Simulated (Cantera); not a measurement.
Standard-state values (1 bar) from the NASA 1993 polynomials, evaluated with Cantera. Values are per mole of reaction as written; species without (g) are pure solids or liquids, kept so even where they would boil at 1 bar.

3 H₂O(g) + 2 BCl₃(g) = 6 Cl(g) + B₂O₃ + 3 H₂(g)

```tsv
T (K)	ΔH° (kJ)	ΔS° (J/K)	ΔG° (kJ)	log10 K
1198	1072.2	415.2	574.8	-25.06
1298	1078.2	420.0	533.0	-21.45
1398	[?]	[?]	[?]	[?]
1498	1089.2	427.9	448.2	-15.63
1598	1094.2	431.2	405.2	-13.25
1698	[?]	[?]	[?]	[?]
1798	1103.6	436.7	318.4	-9.25
1898	1107.9	439.0	274.6	-7.56
1998	1112.0	441.2	230.6	-6.03
2098	1116.0	443.1	186.4	-4.64
2198	[?]	[?]	[?]	[?]
```

Q: Some entries are withheld; supply them.

A: 
- 1398, ΔH° (kJ): 1083.8
- 1398, ΔS° (J/K): 424.2
- 1398, ΔG° (kJ): 490.8
- 1398, log10 K: -18.34
- 1698, ΔH° (kJ): 1099.0
- 1698, ΔS° (J/K): 434.1
- 1698, ΔG° (kJ): 362.0
- 1698, log10 K: -11.13
- 2198, ΔH° (kJ): 1119.9
- 2198, ΔS° (J/K): 444.9
- 2198, ΔG° (kJ): 142.0
- 2198, log10 K: -3.37
